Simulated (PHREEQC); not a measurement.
Synthetic water in mmol/kgw, 35 °C, pH 6.02, pe 12.2: Na 65.4; K 1.73; Ca 5.76; Mg 0.433; Cl 23.2; S(6) 23.8; Alkalinity (meq/kgw) 8.62; Ni 1.44; Cu(2) 0.303; Ba 0.02; Sr 0.27; B 0.0118.

Valence states are taken as typed.

The numbers come from PHREEQC with the ion-association model, wateq4f.dat.

* **ionic strength**: 0.0953 mol/kgw
* **charge-balance error**: 2.9 %

```
species  molality  activity   log γ
-------  --------  --------  ------
Na+        0.0629    0.0492  -0.107
Cl-        0.0232    0.0177  -0.117
SO4-2      0.0187   0.00697  -0.429
CO2        0.0106    0.0108   0.010
HCO3-     0.00700   0.00551  -0.103
Ca+2      0.00356   0.00139  -0.409
NaSO4-    0.00232   0.00183  -0.103
CaSO4     0.00206   0.00211   0.010
K+        0.00164   0.00125  -0.117
Ni+2     0.000516  0.000191  -0.431
NiCO3    0.000448  0.000458   0.010
NiSO4    0.000277  0.000283   0.010
Mg+2     0.000232   9.40e-5  -0.392
MgSO4    0.000193  0.000197   0.010
NiHCO3+  0.000187  0.000146  -0.108
```

Precipitation was switched off in this run. Saturation is exceeded, for instance for Barite, Malachite; the values hold only as long as no solid forms. Complexes and solids missing from the database can't appear. The database's nickel carbonate constants are estimates that later reviews lower a good deal.
